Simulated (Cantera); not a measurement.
A closed system holds: 1 mol Ti(NMe2)4, 2.2 mol H2O, 23 mol N2, 5.2 mol H2, equilibrated at 1025 K and 7.60 mbar.

Method: chemical equilibrium by Gibbs-energy minimisation in Cantera with the NASA 1993 tables (ideal gas, pure condensed phases). Candidate condensed phases: C, C6H6, C7H8, C8H18, H2O, Ti, TiC, TiN, TiO, TiO2, Ti2O3, Ti3O5, Ti4O7; 139 gas species. The feed counts by its element totals alone. Mutual solubility and eutectic melting of coexisting phases are not modelled. TiN: taken at fixed stoichiometry. Condensed phases not in the tables: Magnéli phases beyond Ti4O7. Rates play no part.

Base state: N2 0.534, H2 0.422, CO 0.0436, CH4 9.94e-5, H2O 3.71e-5 (mole fractions); condensed: C(graphite) + TiN(s) + Ti4O7(s).

Problem. What changes in the equilibrium state with this change: temperature from 1025 K to 1675 K?

Solution. 
| species | before | after |
|---|---|---|
| N2 | 0.534 | 0.535 |
| H2 | 0.422 | 0.415 |
| CO | 0.0436 | 0.0472 |
| HCN | 3.64e-6 | 0.00150 |
| H | 3.25e-8 | 0.000858 |
| C2H2 (acetylene) | <1e-9 | 2.41e-5 |
| HNC | 6.43e-9 | 4.22e-5 |
| H2O | 3.71e-5 | 8.27e-8 |
| C(graphite), mol | 5.99 | 4.73 |
| TiN(s), mol | 0.888 | 0 |
| Ti4O7(s), mol | 0.0280 | 0 |
| TiC(s), mol | 0 | 1.00 |
TiC: taken at fixed stoichiometry.

Problem. What changes in the equilibrium state with this change: Ti(NMe2)4 replaced by Ti?

Solution. 
```tsv
species	before	after
N2	0.534	0.757
H2	0.422	0.237
H2O	3.71e-5	0.00658
CO	0.0436	0
CH4	9.94e-5	0
C(graphite), mol	5.99	0
TiN(s), mol	0.888	0
Ti4O7(s), mol	0.0280	0
TiO2(rutile), mol	0	1.00
```

Problem. What changes in the equilibrium state with this change: pressure from 7.60 mbar to 0.670 bar?

Solution. 
| species | before | after |
|---|---|---|
| N2 | 0.534 | 0.566 |
| H2 | 0.422 | 0.421 |
| CH4 | 9.94e-5 | 0.00873 |
| CO | 0.0436 | 0.00420 |
| NH3 | 7.54e-7 | 6.82e-5 |
| H2O | 3.71e-5 | 0.000315 |
| C(graphite), mol | 5.99 | 7.43 |
| TiN(s), mol | 0.888 | 0 |
| Ti4O7(s), mol | 0.0280 | 0 |
| TiO2(rutile), mol | 0 | 1.00 |
